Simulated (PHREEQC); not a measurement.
PHREEQC input (ion-association model, phreeqc.dat):

```
SOLUTION 1
  temp 20
  units mol/kgw
  pH 7 charge
  Cl 0.0651
  N(-3) 0.062
  Na 0.006
END
```

Output:

```
Initial solution 1.

-----------------------------Solution composition------------------------------

	Elements           Molality       Moles

	Cl                6.510e-02   6.510e-02
	N(-3)             6.200e-02   6.200e-02
	Na                6.000e-03   6.000e-03

----------------------------Description of solution----------------------------

                                       pH  =   8.204      Charge balance
                                       pe  =   4.000
    Specific Conductance (µS/cm,  20°C)  = 7365
                        Density (g/cm³)  =   0.99946
                               Volume (L)  =   1.00410
                        Activity of water  =   0.998
                 Ionic strength (mol/kgw)  =   6.510e-02
                       Mass of water (kg)  =   1.000e+00
                 Total alkalinity (eq/kg)  =   2.900e-03
                       Temperature (°C)  =  20.00
                  Electrical balance (eq)  =  -3.146e-14
 Percent error, 100*(Cat-|An|)/(Cat+|An|)  =  -0.00
                               Iterations  =   8
                                  Total H  = 1.112575e+02
                                  Total O  = 5.550622e+01

----------------------------Distribution of species----------------------------

                                               Log       Log       Log    mole V
   Species          Molality    Activity  Molality  Activity     Gamma  cm³/mol

   OH-             1.375e-06   1.093e-06    -5.862    -5.961    -0.100     -4.06
   H+              7.404e-09   6.249e-09    -8.131    -8.204    -0.074      0.00
   H2O             5.551e+01   9.977e-01     1.744    -0.001     0.000     18.05
Cl            6.510e-02
   Cl-             6.510e-02   5.196e-02    -1.186    -1.284    -0.098     18.11
H(0)          5.731e-28
   H2              2.865e-28   2.909e-28   -27.543   -27.536     0.007     28.61
N(-3)         6.200e-02
   NH4+            5.910e-02   4.622e-02    -1.228    -1.335    -0.107     17.96
   NH3             2.899e-03   2.942e-03    -2.538    -2.531     0.007     24.19
Na            6.000e-03
   Na+             6.000e-03   4.867e-03    -2.222    -2.313    -0.091     -1.45
   NaOH            5.240e-19   5.319e-19   -18.281   -18.274     0.007     (0)
O(0)          2.208e-39
   O2              1.104e-39   1.121e-39   -38.957   -38.950     0.007     29.98

------------------------------Saturation indices-------------------------------

  Phase               SI** log IAP   log K(293 K,   1 atm)

  H2(g)           -24.45    -27.54   -3.09  H2
  H2O(g)           -1.63     -0.00    1.63  H2O
  Halite           -5.16     -3.60    1.57  NaCl
  NH3(g)           -4.43     -2.53    1.90  NH3
  O2(g)           -36.10    -38.95   -2.85  O2

**For a gas, SI = log10(fugacity). Fugacity = pressure * phi / 1 atm.
  For ideal gases, phi = 1.
```

Precipitation was switched off in this run. Complexes and solids missing from the database can't appear. Rows of some solids may be left out of the saturation table. The pe isn't typed and stays at its default of 4, so the indices of metals, sulfur and redox gases mean little.
